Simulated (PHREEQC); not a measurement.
Part of a PHREEQC output (ion-association model, wateq4f.dat) (species under 1e-09 mol/kgw left out):

```
Initial solution 1.

-----------------------------Solution composition------------------------------

	Elements           Molality       Moles

	Cl                1.840e-02   1.840e-02
	Na                3.000e-03   3.000e-03
	Ni                9.200e-03   9.200e-03
	S(6)              1.950e-02   1.950e-02
	Zn                1.800e-02   1.800e-02

----------------------------Description of solution----------------------------

                                       pH  =   5.278      Charge balance
                                       pe  =   4.000
                        Activity of water  =   0.999
                 Ionic strength (mol/kgw)  =   6.732e-02
                       Mass of water (kg)  =   1.000e+00
                 Total alkalinity (eq/kg)  =   1.258e-15
                       Temperature (°C)  =  57.00
                  Electrical balance (eq)  =  -2.155e-12
 Percent error, 100*(Cat-|An|)/(Cat+|An|)  =  -0.00
                               Iterations  =   7
                                  Total H  = 1.110125e+02
                                  Total O  = 5.558423e+01

----------------------------Distribution of species----------------------------

                                               Log       Log       Log    mole V
   Species          Molality    Activity  Molality  Activity     Gamma  cm³/mol

   H+              6.326e-06   5.273e-06    -5.199    -5.278    -0.079      0.00
   OH-             1.918e-08   1.496e-08    -7.717    -7.825    -0.108     (0)
   H2O             5.551e+01   9.990e-01     1.744    -0.000     0.000     18.30
Cl            1.840e-02
   Cl-             1.747e-02   1.365e-02    -1.758    -1.865    -0.107     (0)
   ZnCl+           7.919e-04   6.225e-04    -3.101    -3.206    -0.105     (0)
   NiCl+           1.106e-04   8.766e-05    -3.956    -4.057    -0.101     (0)
   ZnCl2           9.843e-06   9.997e-06    -5.007    -5.000     0.007     (0)
   NiCl2           4.279e-06   4.346e-06    -5.369    -5.362     0.007     (0)
   ZnOHCl          3.995e-07   4.057e-07    -6.398    -6.392     0.007     (0)
   ZnCl3-          2.317e-07   1.822e-07    -6.635    -6.740    -0.105     (0)
   ZnCl4-2         3.872e-09   1.567e-09    -8.412    -8.805    -0.393     (0)
Na            3.000e-03
   Na+             2.927e-03   2.328e-03    -2.534    -2.633    -0.099     (0)
   NaSO4-          7.266e-05   5.827e-05    -4.139    -4.235    -0.096     (0)
Ni            9.200e-03
   Ni+2            6.467e-03   2.556e-03    -2.189    -2.592    -0.403     (0)
   NiSO4           2.616e-03   2.657e-03    -2.582    -2.576     0.007     (0)
   NiCl+           1.106e-04   8.766e-05    -3.956    -4.057    -0.101     (0)
   NiCl2           4.279e-06   4.346e-06    -5.369    -5.362     0.007     (0)
   Ni(SO4)2-2      1.171e-06   4.626e-07    -5.932    -6.335    -0.403     (0)
   NiOH+           6.431e-07   5.099e-07    -6.192    -6.293    -0.101     (0)
S(6)          1.950e-02
   SO4-2           1.034e-02   4.158e-03    -1.986    -2.381    -0.395     (0)
   ZnSO4           5.678e-03   5.767e-03    -2.246    -2.239     0.007     (0)
   NiSO4           2.616e-03   2.657e-03    -2.582    -2.576     0.007     (0)
   Zn(SO4)2-2      3.947e-04   1.560e-04    -3.404    -3.807    -0.403     (0)
   NaSO4-          7.266e-05   5.827e-05    -4.139    -4.235    -0.096     (0)
   HSO4-           5.851e-06   4.635e-06    -5.233    -5.334    -0.101     (0)
   Ni(SO4)2-2      1.171e-06   4.626e-07    -5.932    -6.335    -0.403     (0)
Zn            1.800e-02
   Zn+2            1.111e-02   4.737e-03    -1.954    -2.325    -0.370     (0)
   ZnSO4           5.678e-03   5.767e-03    -2.246    -2.239     0.007     (0)
   ZnCl+           7.919e-04   6.225e-04    -3.101    -3.206    -0.105     (0)
   Zn(SO4)2-2      3.947e-04   1.560e-04    -3.404    -3.807    -0.403     (0)
   ZnOH+           1.111e-05   8.810e-06    -4.954    -5.055    -0.101     (0)
   ZnCl2           9.843e-06   9.997e-06    -5.007    -5.000     0.007     (0)
   ZnOHCl          3.995e-07   4.057e-07    -6.398    -6.392     0.007     (0)
   ZnCl3-          2.317e-07   1.822e-07    -6.635    -6.740    -0.105     (0)
   ZnCl4-2         3.872e-09   1.567e-09    -8.412    -8.805    -0.393     (0)
   Zn(OH)2         2.108e-09   2.140e-09    -8.676    -8.669     0.007     (0)

------------------------------Saturation indices-------------------------------

  Phase               SI** log IAP   log K(330 K,   1 atm)

  Bianchite        -2.93     -4.71   -1.78  ZnSO4:6H2O
  Bunsenite        -2.79      7.96   10.75  NiO
  Goslarite        -2.98     -4.71   -1.73  ZnSO4:7H2O
  H2(g)           -18.56    -21.83   -3.27  H2
  H2O(g)           -0.76     -0.00    0.76  H2O
  Halite           -6.14     -4.50    1.65  NaCl
  Mirabilite       -7.89     -7.65    0.23  Na2SO4:10H2O
  Morenosite       -2.83     -4.98   -2.15  NiSO4:7H2O
  Ni(OH)2          -5.00      7.96   12.96  Ni(OH)2
  Ni4(OH)6SO4     -13.09     18.91   32.00  Ni4(OH)6SO4
  O2(g)           -36.34    -39.39   -3.06  O2
  Retgersite       -3.01     -4.98   -1.96  NiSO4:6H2O
  Thenardite       -7.43     -7.65   -0.22  Na2SO4
  Zincite(c)       -1.36      8.23    9.59  ZnO
  Zincosite        -6.35     -4.71    1.65  ZnSO4
  Zn(OH)2-a        -4.22      8.23   12.45  Zn(OH)2
  Zn(OH)2-b        -3.52      8.23   11.75  Zn(OH)2
  Zn(OH)2-c        -3.97      8.23   12.20  Zn(OH)2
  Zn(OH)2-e        -3.27      8.23   11.50  Zn(OH)2
  Zn(OH)2-g        -3.48      8.23   11.71  Zn(OH)2
  Zn2(OH)2SO4      -3.98      3.52    7.50  Zn2(OH)2SO4
  Zn2(OH)3Cl       -5.88      9.32   15.20  Zn2(OH)3Cl
  Zn3O(SO4)2      -15.80     -1.18   14.62  ZnO:2ZnSO4
  Zn4(OH)6SO4      -8.41     19.99   28.40  Zn4(OH)6SO4
  Zn5(OH)8Cl2     -11.63     26.87   38.50  Zn5(OH)8Cl2
  ZnCl2           -11.84     -6.05    5.79  ZnCl2
  ZnMetal         -33.47    -10.32   23.14  Zn
  ZnO(a)           -3.08      8.23   11.31  ZnO
  ZnSO4:H2O        -3.38     -4.71   -1.33  ZnSO4:H2O

**For a gas, SI = log10(fugacity). Fugacity = pressure * phi / 1 atm.
  For ideal gases, phi = 1.
```

Q: What share of the Ni does its main species hold, and what mean charge does dissolved Ni carry?

A: Ni+2 holds 70 % of the Ni; over all its species the charge per Ni is 1.42.

Precipitation was switched off in this run. Constants without temperature data keep their 25 °C values here. Rows of some solids may be left out of the saturation table. The pe isn't typed and stays at its default of 4, so the indices of metals, sulfur and redox gases mean little. Solids whose constants lack an enthalpy keep their 25 °C log K in the table.
